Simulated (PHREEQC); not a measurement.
Part of a PHREEQC output (ion-association model, phreeqc.dat) (species under 1e-09 mol/kgw left out):

```
Initial solution 1.

-----------------------------Solution composition------------------------------

	Elements           Molality       Moles

	F                 5.800e-02   5.800e-02

----------------------------Description of solution----------------------------

                                       pH  =   2.198      Charge balance
                                       pe  =   4.000
    Specific Conductance (µS/cm,  25°C)  = 2556
                        Density (g/cm³)  =   0.99756
                               Volume (L)  =   1.00361
                        Activity of water  =   0.999
                 Ionic strength (mol/kgw)  =   6.861e-03
                       Mass of water (kg)  =   1.000e+00
                 Total alkalinity (eq/kg)  =  -5.800e-02
                       Temperature (°C)  =  25.00
                  Electrical balance (eq)  =  -1.208e-12
 Percent error, 100*(Cat-|An|)/(Cat+|An|)  =  -0.00
                               Iterations  =   8
                                  Total H  = 1.110704e+02
                                  Total O  = 5.550622e+01

----------------------------Distribution of species----------------------------

                                               Log       Log       Log    mole V
   Species          Molality    Activity  Molality  Activity     Gamma  cm³/mol

   H+              6.861e-03   6.345e-03    -2.164    -2.198    -0.034      0.00
   H2O             5.551e+01   9.989e-01     1.744    -0.000     0.000     18.07
F             5.800e-02
   HF              5.003e-02   5.011e-02    -1.301    -1.300     0.001     12.50
   F-              5.755e-03   5.266e-03    -2.240    -2.278    -0.039     -1.27
   HF2-            1.105e-03   1.013e-03    -2.957    -2.995    -0.038     22.11

------------------------------Saturation indices-------------------------------

  Phase               SI** log IAP   log K(298 K,   1 atm)

  H2(g)           -12.44    -15.55   -3.10  H2
  H2O(g)           -1.50     -0.00    1.50  H2O
  O2(g)           -58.40    -61.29   -2.89  O2

**For a gas, SI = log10(fugacity). Fugacity = pressure * phi / 1 atm.
  For ideal gases, phi = 1.
```

Problem. What share of the F does its main species hold, and what mean charge does dissolved F carry?

Solution. HF holds 86 % of the F; over all its species the charge per F is -0.12.

No solid was allowed to form. Rows of some solids may be left out of the saturation table. The pe isn't typed and stays at its default of 4, so the indices of metals, sulfur and redox gases mean little. The printed conductance leaves out ions that have no diffusion coefficient in the database.
